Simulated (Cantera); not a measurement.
A Cantera script and what it prints.

```python
import numpy as np
import cantera as ct

gas_names = """
    Electron N N+ N- N2 N2+ N2- Ti Ti+ Ti-
""".split()
cond_names = """
    Ti(a) Ti(b) Ti(L) TiN(s) TiN(L)
""".split()


# ... load() reads the species with a 1 bar reference pressure and builds the phases ...
atoms = {
    'TiN': {'Ti': 1, 'N': 1},
    'N2': {'N': 2},
}
top_T = {}  # K; cautious upper limits of use, not melting points


# ... equilibrate(T, P, feed) seeds the gas with the atoms and calls Mixture.equilibrate('TP', solver="vcs", rtol=1e-11, max_steps=5000) ...
results = []
feed = {'TiN': 1, 'N2': 0.012}  # mol
P = 230000  # Pa
for T in [2500, 2750, 3000, 3250, 3500, 3750, 4000, 4250, 4500, 4750, 5000]:
    mix = equilibrate(T, P, feed)
    results.append((T, P, feed, dict(zip(mix.species_names, mix.species_moles))))

top = {s: max(r[3][s] / sum(r[3][g] for g in gas_names) for r in results) for s in gas_names}
cols = sorted((s for s in top if top[s] > 1e-06), key=lambda s: -top[s])[:8]
seen = [c for c in cond_names if any(r[3].get(c, 0) > 1e-12 for r in results)]
print("log10 of partial pressures in bar; condensed amounts in mol")
print(f"{'T/K':>10s}" + "".join(f"{s[:9]:>10s}" for s in cols + seen))
for T, P, feed, n in results:
    ng = sum(n[g] for g in gas_names)
    print(f"{T:10.4g}" + "".join(f"{np.log10(max(n[s] / ng * P / 1e5, 1e-99)):10.3f}" for s in cols)
          + "".join(f"{n.get(c, 0):10.4g}" for c in seen))
```

Output:

```
log10 of partial pressures in bar; condensed amounts in mol
       T/K        N2        Ti         N       Ti+  Electron       Ti-     Ti(L)    TiN(s)    TiN(L)
      2500     0.362    -4.986    -6.353    -8.048    -8.048   -15.076         0         1         0
      2750     0.362    -3.514    -5.439    -6.633    -6.633   -12.317         0         1         0
      3000     0.361    -2.294    -4.676    -5.454    -5.454   -10.038         0         1         0
      3250     0.352    -1.275    -4.034    -4.461    -4.461    -8.136         0         0    0.9997
      3500     0.288    -0.447    -3.510    -3.630    -3.630    -6.580         0         0    0.9976
      3750    -0.086     0.170    -3.216    -2.958    -2.959    -5.391    0.0764         0         0
      4000    -0.110     0.181    -2.806    -2.633    -2.634    -5.148         0         0         0
      4250    -0.111     0.180    -2.433    -2.351    -2.352    -4.956         0         0         0
      4500    -0.113     0.178    -2.102    -2.100    -2.101    -4.793         0         0         0
      4750    -0.117     0.174    -1.806    -1.875    -1.876    -4.654         0         0         0
      5000    -0.124     0.169    -1.541    -1.673    -1.674    -4.537         0         0         0
```

Equilibrium computed with Cantera from the NASA thermochemical tables; the gas is ideal and each condensed phase is pure. TiN: taken at fixed stoichiometry. Condensed phases not in the tables: Ti2N, N, O or C dissolved in the metal.
